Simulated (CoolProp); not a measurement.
Vapour-liquid equilibrium of R125 (1) + CF3OCH3 (HFE-143m) (2) at 1.05 °C; x and y are mole fractions of (1).

Values from CoolProp's multi-fluid Helmholtz-energy mixture model, Lemmon 2005 and Akasaka 2012; pair parameters Bell 2016.

```tsv
x	bubble pressure (MPa)	y at the bubble point	dew pressure at overall composition x (MPa)	liquid density (mol/L)
0.05	0.2845	0.105	0.2747	11.64
0.15	0.3224	0.284	0.2932	…
0.25	…	0.431	0.3145	11.53
0.35	0.4033	0.552	0.3391	11.47
0.45	0.4456	0.652	0.3681	…
0.55	…	0.737	0.4026	11.34
0.65	0.5329	0.810	0.4444	11.26
0.75	0.5777	…	0.4960	11.18
0.85	0.6232	0.928	0.5606	11.10
0.95	0.6695	…	0.6432	11.00
```

Question: Some entries are withheld; supply them.

Answer: 
- 0.15, liquid density (mol/L): 11.59
- 0.25, bubble pressure (MPa): 0.3621
- 0.45, liquid density (mol/L): 11.41
- 0.55, bubble pressure (MPa): 0.4889
- 0.75, y at the bubble point: 0.873
- 0.95, y at the bubble point: 0.977

No azeotrope shows between x = 0.05 and 0.95.

Pair parameters are fitted to limited data, so mixtures are less certain than the pure fluids.
